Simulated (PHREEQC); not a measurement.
Part of a PHREEQC output (ion-association model, phreeqc.dat) (species under 1e-09 mol/kgw left out):

```
Initial solution 1.

-----------------------------Solution composition------------------------------

	Elements           Molality       Moles

	C(4)              1.200e-03   1.200e-03
	N(-3)             1.200e-03   1.200e-03

----------------------------Description of solution----------------------------

                                       pH  =   7.061      Charge balance
                                       pe  =   4.000
    Specific Conductance (µS/cm,  82°C)  = 303
                        Density (g/cm³)  =   0.97057
                               Volume (L)  =   1.03042
                        Activity of water  =   1.000
                 Ionic strength (mol/kgw)  =   1.018e-03
                       Mass of water (kg)  =   1.000e+00
                 Total alkalinity (eq/kg)  =   1.200e-03
                       Total CO2 (mol/kg)  =   1.200e-03
                       Temperature (°C)  =  82.00
                  Electrical balance (eq)  =  -6.797e-19
 Percent error, 100*(Cat-|An|)/(Cat+|An|)  =  -0.00
                               Iterations  =   4
                                  Total H  = 1.110181e+02
                                  Total O  = 5.550963e+01

----------------------------Distribution of species----------------------------

                                               Log       Log       Log    mole V
   Species          Molality    Activity  Molality  Activity     Gamma  cm³/mol

   OH-             3.371e-06   3.237e-06    -5.472    -5.490    -0.018     -4.76
   H+              9.037e-08   8.697e-08    -7.044    -7.061    -0.017      0.00
   H2O             5.551e+01   1.000e+00     1.744    -0.000     0.000     18.56
C(4)          1.200e-03
   HCO3-           1.012e-03   9.722e-04    -2.995    -3.012    -0.017     25.45
   CO2             1.873e-04   1.873e-04    -3.728    -3.727     0.000     37.54
   CO3-2           9.796e-07   8.353e-07    -6.009    -6.078    -0.069     -9.59
   (CO2)2          2.515e-09   2.516e-09    -8.599    -8.599     0.000     75.07
N(-3)         1.200e-03
   NH4+            1.017e-03   9.761e-04    -2.993    -3.011    -0.018     17.83
   NH3             1.830e-04   1.831e-04    -3.738    -3.737     0.000     24.28

------------------------------Saturation indices-------------------------------

  Phase               SI** log IAP   log K(355 K,   1 atm)

  CO2(g)           -1.82     -3.73   -1.91  CO2
  H2(g)           -22.35    -25.48   -3.13  H2
  H2O(g)           -0.30     -0.00    0.30  H2O
  NH3(g)           -4.57     -3.74    0.83  NH3
  O2(g)           -22.87    -25.98   -3.11  O2

**For a gas, SI = log10(fugacity). Fugacity = pressure * phi / 1 atm.
  For ideal gases, phi = 1.
```

Q: What share of the N does its main species hold, and what mean charge does dissolved N carry?

A: NH4+ holds 85 % of the N; over all its species the charge per N is 0.85.

This is a speciation only: nothing precipitates in the calculation. At this temperature some constants are extrapolated from 25 °C, and those without enthalpy data are left unchanged. Rows of some solids may be left out of the saturation table. The pe isn't typed and stays at its default of 4, so the indices of metals, sulfur and redox gases mean little. Solids whose constants lack an enthalpy keep their 25 °C log K in the table.
